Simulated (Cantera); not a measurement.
Predominance diagram of Al at 1725 K against the partial pressures of O2 and N2 (log10, bar). Standard-state values (1 bar) from the NASA 1993 polynomials, evaluated with Cantera. Candidates: Al(l), AlN(s), Al2O3(s). Only these pure phases compete in this equilibrium. 

**Question.** Which phase is stable at these pairs, and which metal-bearing vapour leads over it? (-6.5, 0); (-9.8, -1.6); (-11.5, -2.3); (-13.9, -6.2); (0, -2.3); (-8.2, 0); (0, -7)

**Answer.** 
```csv
log p(O2),log p(N2),phase,chief vapour,log p (bar)
-6.5,0,Al2O3(s),AlO,-13.6
-9.8,-1.6,Al2O3(s),AlO,-12.7
-11.5,-2.3,Al2O3(s),Al,-11.9
-13.9,-6.2,Al2O3(s),Al,-10.1
0,-2.3,Al2O3(s),AlO2,-13.9
-8.2,0,Al2O3(s),AlO,-13.1
0,-7,Al2O3(s),AlO2,-13.9
```
